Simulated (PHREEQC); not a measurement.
0.61 g of hydrous ferric oxide (600 m²/g; 0.2 weak and 0.005 strong sites per Fe, Dzombak-Morel constants, diffuse double layer) in 1 kg of water with 0.01 mol/kgw of an inert sodium salt and 2e-05 mol H3BO3, 0.0025 mol CdCl2 and 0.0004 mol NiCl2, at 25 °C; the pH is set by adding NaOH or the inert anion's acid. O2 is buffered at 0.21 atm. CO2 from the air is kept out. No solid was allowed to form.

Base run: PHREEQC, ion-association model, wateq4f.dat. Each further column changes one thing. The table gives Cd sorbed (%).

| pH | base | no electrostatic term (-no_edl) | background salt from 0.01 to 0.001 mol/kgw | oxide from 0.61 to 3 g/kgw |
|---|---|---|---|---|
| 3 | 0.0 | 0.0 | 0.0 | 0.0 |
| 3.5 | 0.0 | 0.0 | 0.0 | 0.0 |
| 4.5 | 0.1 | ___ | 0.1 | 0.5 |
| 5 | 0.5 | 0.8 | 0.5 | ___ |
| 5.5 | 1.1 | 1.5 | 1.1 | ___ |
| 6.5 | 5.1 | 17.6 | 5.0 | 23.0 |
| 7 | 11.4 | 35.0 | 11.1 | 49.6 |
| 7.5 | 17.4 | ___ | 16.9 | ___ |
| 8.5 | 22.5 | 44.3 | 21.7 | 98.1 |
| 9 | 23.1 | 44.5 | 22.3 | ___ |

Q: Fill in the missing entries.

A: 
- 4.5, no electrostatic term (-no_edl): 0.2
- 5, oxide from 0.61 to 3 g/kgw: 2.6
- 5.5, oxide from 0.61 to 3 g/kgw: 5.4
- 7.5, no electrostatic term (-no_edl): 42.2
- 7.5, oxide from 0.61 to 3 g/kgw: 75.3
- 9, oxide from 0.61 to 3 g/kgw: 99.7

In at least one series the solution becomes supersaturated in solids that the run did not let form, among them Cd(OH)2, Ni(OH)2. The oxide is taken as insoluble; below pH 4 it would dissolve.
